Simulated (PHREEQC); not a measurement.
Part of a PHREEQC output (ion-association model, wateq4f.dat) (species under 1e-09 mol/kgw left out):

```
Initial solution 1.

-----------------------------Solution composition------------------------------

	Elements           Molality       Moles

	Ag                1.100e-01   1.100e-01
	Cl                9.600e-01   9.600e-01
	K                 9.600e-01   9.600e-01
	N(5)              1.100e-01   1.100e-01

----------------------------Description of solution----------------------------

                                       pH  =   6.950      Charge balance
                                       pe  =   4.000
                        Activity of water  =   0.969
                 Ionic strength (mol/kgw)  =   1.125e+00
                       Mass of water (kg)  =   1.000e+00
                 Total alkalinity (eq/kg)  =   1.627e-15
                       Temperature (°C)  =  25.00
                  Electrical balance (eq)  =  -7.694e-10
 Percent error, 100*(Cat-|An|)/(Cat+|An|)  =  -0.00
                               Iterations  =  10
                                  Total H  = 1.110124e+02
                                  Total O  = 5.583622e+01

----------------------------Distribution of species----------------------------

                                               Log       Log       Log    mole V
   Species          Molality    Activity  Molality  Activity     Gamma  cm³/mol

   H+              1.516e-07   1.122e-07    -6.819    -6.950    -0.131      0.00
   OH-             1.516e-07   8.650e-08    -6.819    -7.063    -0.244     (0)
   H2O             5.551e+01   9.694e-01     1.744    -0.014     0.000     18.07
Ag            1.100e-01
   AgCl4-3         4.603e-02   7.068e-03    -1.337    -2.151    -0.814     (0)
   AgCl2-          3.680e-02   2.988e-02    -1.434    -1.525    -0.090     (0)
   AgCl3-2         2.655e-02   1.154e-02    -1.576    -1.938    -0.362     (0)
   AgCl            6.251e-04   8.099e-04    -3.204    -3.092     0.112     (0)
   Ag+             1.452e-06   1.179e-06    -5.838    -5.929    -0.090     (0)
   AgNO3           2.792e-08   3.617e-08    -7.554    -7.442     0.112     (0)
Cl            9.600e-01
   Cl-             6.220e-01   3.689e-01    -0.206    -0.433    -0.227     (0)
   AgCl4-3         4.603e-02   7.068e-03    -1.337    -2.151    -0.814     (0)
   AgCl2-          3.680e-02   2.988e-02    -1.434    -1.525    -0.090     (0)
   AgCl3-2         2.655e-02   1.154e-02    -1.576    -1.938    -0.362     (0)
   AgCl            6.251e-04   8.099e-04    -3.204    -3.092     0.112     (0)
K             9.600e-01
   K+              9.600e-01   5.694e-01    -0.018    -0.245    -0.227     (0)
N(5)          1.100e-01
   NO3-            1.100e-01   5.983e-02    -0.959    -1.223    -0.264     (0)
   AgNO3           2.792e-08   3.617e-08    -7.554    -7.442     0.112     (0)

------------------------------Saturation indices-------------------------------

  Phase               SI** log IAP   log K(298 K,   1 atm)

  Ag2O            -10.55      2.03   12.58  Ag2O
  AgMetal           3.58     -9.93  -13.51  Ag
  Cerargyrite       3.39     -6.36   -9.75  AgCl
  H2(g)           -21.90    -25.05   -3.15  H2
  H2O(g)           -1.52     -0.01    1.51  H2O
  O2(g)           -39.41    -42.31   -2.89  O2

**For a gas, SI = log10(fugacity). Fugacity = pressure * phi / 1 atm.
  For ideal gases, phi = 1.
```

Problem. What share of the Cl does its main species hold, and what mean charge does dissolved Cl carry?

Solution. Cl- holds 65 % of the Cl; over all its species the charge per Cl is -0.89.

No solid was allowed to form. Examples of supersaturated solids here: Cerargyrite. Others may be too. Ionic strength above about 0.7 mol/kgw puts this run outside the model's range. Rows of some solids may be left out of the saturation table. The pe isn't typed and stays at its default of 4, so the indices of metals, sulfur and redox gases mean little.
